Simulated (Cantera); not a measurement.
Standard-state values (1 bar) from the NASA 1993 polynomials, evaluated with Cantera. Values are per mole of reaction as written; species without (g) are pure solids or liquids, kept so even where they would boil at 1 bar.

Q: Between 448 and 1048 K, where is each reaction favourable under standard conditions?
- 2 K + C + O3(g) = K2CO3
- 3 CO2(g) + 4 K(g) = C + 2 K2CO3

A: 
- 2 K + C + O3(g) = K2CO3: ΔG° is -1193 kJ at 448 K and -1062 kJ at 1048 K; it stays negative (K > 1). ΔH° is -1276 kJ and ΔS° -203 J/K at 1048 K.
- 3 CO2(g) + 4 K(g) = C + 2 K2CO3: ΔG° is -1045 kJ at 448 K and -507 kJ at 1048 K; it stays negative (K > 1). ΔH° is -1398 kJ and ΔS° -851 J/K at 1048 K.
